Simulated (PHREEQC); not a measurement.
Part of a PHREEQC output (ion-association model, phreeqc.dat) (species under 1e-09 mol/kgw left out):

```
Initial solution 1.

-----------------------------Solution composition------------------------------

	Elements           Molality       Moles

	C(4)              6.300e-01   6.300e-01
	K                 1.260e+00   1.260e+00

----------------------------Description of solution----------------------------

                                       pH  =  11.624      Charge balance
                                       pe  =   4.000
    Specific Conductance (µS/cm,  25°C)  = 77157
                        Density (g/cm³)  =   1.06949
                               Volume (L)  =   1.01657
                        Activity of water  =   0.968
                 Ionic strength (mol/kgw)  =   1.882e+00
                       Mass of water (kg)  =   1.000e+00
                 Total alkalinity (eq/kg)  =   1.260e+00
                       Total CO2 (mol/kg)  =   6.300e-01
                       Temperature (°C)  =  25.00
                  Electrical balance (eq)  =  -1.091e-11
 Percent error, 100*(Cat-|An|)/(Cat+|An|)  =  -0.00
                               Iterations  =   9
                                  Total H  = 1.110279e+02
                                  Total O  = 5.740393e+01

----------------------------Distribution of species----------------------------

                                               Log       Log       Log    mole V
   Species          Molality    Activity  Molality  Activity     Gamma  cm³/mol

   OH-             7.709e-03   4.126e-03    -2.113    -2.384    -0.271     -0.79
   H2O             5.551e+01   9.677e-01     1.744    -0.014     0.000     18.07
C(4)          6.300e-01
   CO3-2           6.223e-01   9.525e-02    -0.206    -1.021    -0.815      0.68
   HCO3-           7.709e-03   4.822e-03    -2.113    -2.317    -0.204     30.29
   CO2             1.724e-08   2.660e-08    -7.763    -7.575     0.188     34.43
K             1.260e+00
   K+              1.260e+00   7.196e-01     0.100    -0.143    -0.243     10.28

------------------------------Saturation indices-------------------------------

  Phase               SI** log IAP   log K(298 K,   1 atm)

  CO2(g)           -6.11     -7.58   -1.47  CO2
  H2(g)           -31.30    -34.40   -3.10  H2
  H2O(g)           -1.52     -0.01    1.50  H2O
  O2(g)           -20.72    -23.61   -2.89  O2

**For a gas, SI = log10(fugacity). Fugacity = pressure * phi / 1 atm.
  For ideal gases, phi = 1.
```

**Question.** What share of the C does its main species hold, and what mean charge does dissolved C carry?

**Answer.** CO3-2 holds 99 % of the C; over all its species the charge per C is -1.99.

This is a speciation only: nothing precipitates in the calculation. The ionic strength is past about 0.7 mol/kgw, beyond the range of this activity model, so the values are rough. Rows of some solids may be left out of the saturation table. The pe isn't typed and stays at its default of 4, so the indices of metals, sulfur and redox gases mean little.
